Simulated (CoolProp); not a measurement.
A simple Rankine cycle with acetone: condensing at 292.15 K, boiler at 0.737 MPa, turbine inlet 404 K, turbine efficiency 0.65, pump efficiency 0.6, no recuperator. Each further row changes one setting.

Values from CoolProp's reference Helmholtz-energy equation of state, Lemmon 2006. It is a short technical equation, of lower accuracy than the large ones.

```csv
case,thermal efficiency (%),net work (kJ/kg),heat in (kJ/kg),turbine exit temperature (K),volume ratio over the turbine
as stated,14.7,97.7,664,310.8,28.5
turbine inlet 424 K,15.0,105,704,___,28.2
condensing temperature 284.15 K,15.7,107,680,303.2,___
boiler pressure 0.516 MPa,___,___,678,325.0,___
turbine efficiency 0.55,12.4,82.4,664,321.8,29.6
```

**Question.** Complete the blanks.

**Answer.** 
- turbine inlet 424 K, turbine exit temperature (K): 334.3
- condensing temperature 284.15 K, volume ratio over the turbine: 40.5
- boiler pressure 0.516 MPa, thermal efficiency (%): 13.6
- boiler pressure 0.516 MPa, net work (kJ/kg): 92.3
- boiler pressure 0.516 MPa, volume ratio over the turbine: 19.6
